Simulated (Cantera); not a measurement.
Input (Python, Cantera) and output of one run.

```python
import numpy as np
import cantera as ct

gas_names = """
    C CCL CCL2 CCL3 CCL4 C2 C2CL2 C2CL4 C2CL6 C3 C4 C5 CL CL2 Si SiC SiC2 SiCL SiCL2 SiCL3 SiCL4 Si2
    Si2C Si3
""".split()
cond_names = """
    C(gr) Si(cr) Si(L) SiC(b)
""".split()


# ... load() reads the species with a 1 bar reference pressure and builds the phases ...
atoms = {
    'CCl4': {'C': 1, 'CL': 4},
    'Si': {'Si': 1},
}
top_T = {'C(gr)': 4500, 'SiC(b)': 3050}  # K; cautious upper limits of use, not melting points


# ... equilibrate(T, P, feed) seeds the gas with the atoms and calls Mixture.equilibrate('TP', solver="vcs", rtol=1e-11, max_steps=5000) ...
results = []
feed = {'CCl4': 1, 'Si': 0.076}  # mol
P = 1333.22  # Pa
for T in [2300, 2375, 2450, 2525, 2600, 2675, 2750, 2825, 2900, 2975, 3050]:
    mix = equilibrate(T, P, feed)
    results.append((T, P, feed, dict(zip(mix.species_names, mix.species_moles))))

top = {s: max(r[3][s] / sum(r[3][g] for g in gas_names) for r in results) for s in gas_names}
cols = sorted((s for s in top if top[s] > 1e-06), key=lambda s: -top[s])[:9]
seen = [c for c in cond_names if any(r[3].get(c, 0) > 1e-12 for r in results)]
print("log10 of partial pressures in bar; condensed amounts in mol")
print(f"{'T/K':>10s}" + "".join(f"{s[:9]:>10s}" for s in cols + seen))
for T, P, feed, n in results:
    ng = sum(n[g] for g in gas_names)
    print(f"{T:10.4g}" + "".join(f"{np.log10(max(n[s] / ng * P / 1e5, 1e-99)):10.3f}" for s in cols)
          + "".join(f"{n.get(c, 0):10.4g}" for c in seen))
```

Output:

```
log10 of partial pressures in bar; condensed amounts in mol
       T/K        CL        C3     SiCL2        Si      SiC2         C        C2       CL2     SiCL3     C(gr)
      2300    -1.885    -7.777    -3.664    -7.482    -8.342    -8.078    -8.828    -4.374    -4.427    0.9999
      2375    -1.885    -7.194    -3.632    -6.822    -7.573    -7.565    -8.240    -4.556    -4.638    0.9998
      2450    -1.884    -6.649    -3.619    -6.217    -6.867    -7.083    -7.688    -4.728    -4.851    0.9996
      2525    -1.884    -6.136    -3.618    -5.661    -6.216    -6.631    -7.170    -4.890    -5.065    0.9988
      2600    -1.884    -5.655    -3.634    -5.152    -5.619    -6.205    -6.682    -5.042    -5.282    0.9962
      2675    -1.884    -5.201    -3.683    -4.706    -5.089    -5.803    -6.222    -5.187    -5.521    0.9886
      2750    -1.884    -4.773    -3.796    -4.349    -4.653    -5.423    -5.787    -5.324    -5.814    0.9692
      2825    -1.885    -4.368    -4.004    -4.111    -4.341    -5.063    -5.377    -5.456    -6.193    0.9276
      2900    -1.888    -3.985    -4.308    -3.988    -4.149    -4.723    -4.987    -5.583    -6.660    0.8468
      2975    -1.894    -3.623    -4.677    -3.946    -4.041    -4.399    -4.618    -5.711    -7.188    0.6854
      3050    -1.906    -3.278    -5.087    -3.950    -3.983    -4.092    -4.267    -5.847    -7.756    0.3436
```

Equilibrium computed with Cantera from the NASA thermochemical tables; the gas is ideal and each condensed phase is pure. The tables' values for SiCl3, SiCl, CCl are old estimates; treat these amounts as uncertain.
